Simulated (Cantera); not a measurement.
Cantera with NASA thermochemical tables; ideal gases at 1 bar, condensed phases pure. Values are per mole of reaction as written; species without (g) are pure solids or liquids, kept so even where they would boil at 1 bar. TiO: taken at fixed stoichiometry.

**Question.** Between 723 and 2073 K, where is each reaction favourable under standard conditions?
- 3 Ti + 3 H2O(g) + 2 CO(g) → 2 CH3(g) + Ti3O5
- Ti + C2H5OH(g) → TiO + 2 CH3(g)

**Answer.** 
- 3 Ti + 3 H2O(g) + 2 CO(g) → 2 CH3(g) + Ti3O5: ΔG° is -843 kJ at 723 K and -212 kJ at 2073 K; it stays negative (K > 1). ΔH° is -1013 kJ and ΔS° -386 J/K at 2073 K.
- Ti + C2H5OH(g) → TiO + 2 CH3(g): ΔG° is -99 kJ at 723 K and -272 kJ at 2073 K; it stays negative (K > 1). ΔH° is 25 kJ and ΔS° 143 J/K at 2073 K.
